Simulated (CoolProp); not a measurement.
A single-stage vapour-compression cycle with the fluid: evaporating at 212.15 K (dew point), condensing at 282.15 K (bubble point), superheat 2 K, subcooling 0 K, compressor efficiency 0.65, no pressure losses. The same conditions are run with several fluids, on thermodynamics alone (safety and materials aside).

Computed with CoolProp (reference Helmholtz-energy equation of state of each fluid (propylene: Lemmon 2013; R404A: Lemmon 2003; CHF3 (R23): Penoncello 2003; R22: Kamei 1995; R1123: Akasaka 2020; ethane: Bücker 2006)). Blends and air are pseudo-pure fits.

| fluid | cooling COP | pressure ratio | discharge temperature (K) | refrigerating effect (kJ/kg) | volumetric capacity (kJ/m³) |
|---|---|---|---|---|---|
| propylene | 1.45 | 14.3 | … | 295 | 376 |
| R404A | 1.32 | 17.9 | 333.8 | 120 | 302 |
| CHF3 (R23) | … | 10.6 | 371.4 | 117 | 1490 |
| R22 | 1.46 | … | 395.4 | 169 | 295 |
| R1123 | 1.33 | 13.6 | 347.2 | 130 | 637 |
| ethane | … | 8.10 | … | … | 1610 |

Fill in the missing entries.


- propylene, discharge temperature (K): 358.0
- CHF3 (R23), cooling COP: 1.14
- R22, pressure ratio: 18.7
- ethane, cooling COP: 1.18
- ethane, discharge temperature (K): 352.8
- ethane, refrigerating effect (kJ/kg): 240
